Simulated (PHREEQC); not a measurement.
**Silver or lead bath: an equilibrium model**

Make-up at 75 °C: 94 mmol/kgw AgNO3 and 0.0558 mmol/kgw NaCl. Closed to the air; pH follows from the charge balance.

The numbers come from PHREEQC with the ion-association model, wateq4f.dat.

Question: Give the saturation index SI = log(IAP/K) of Cerargyrite (AgCl), Ag2O (Ag2O), before anything precipitates. Which could form?

Answer: Cerargyrite +0.86; Ag2O -1.22. Supersaturated: Cerargyrite. (pH 6.29.)

Constants without temperature data keep their 25 °C values here.
